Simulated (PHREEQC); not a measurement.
Synthetic water in mmol/kgw, 19 °C, pH 1.97, pe 12.7:

```tsv
constituent	mmol/kgw
Na	21.6
K	0.66
Ca	6.72
Mg	2.48
Cl	14.7
S(6)	23.3
Br	0.129
Zn	0.0167
Mn(2)	0.00431
Cu(2)	0.0574
Ba	0.00581
```

Cl is adjusted to close the charge balance.
Valence states are taken as typed.

Computed with PHREEQC (ion-association model, phreeqc.dat).

Precipitation was switched off in this run.

**Question.** Order these S species by the share of S that they hold, largest first: CaSO4, SO4-2, MgSO4, HSO4-, NaSO4-.

**Answer.** SO4-2 (57 %), HSO4- (28 %), CaSO4 (8.3 %), MgSO4 (3.6 %), NaSO4- (2.5 %)

**Question.** Order these Zn species by the share of Zn that they hold, largest first: Zn+2, ZnCl+, Zn(SO4)2-2, ZnSO4.

**Answer.** Zn+2 (62 %), ZnSO4 (33 %), Zn(SO4)2-2 (3.9 %), ZnCl+ (0.73 %)

The pH is 1.97 and the ionic strength 0.0668 mol/kgw. Saturation is exceeded, for instance for Barite; the values hold only as long as no solid forms. Complexes and solids missing from the database can't appear.
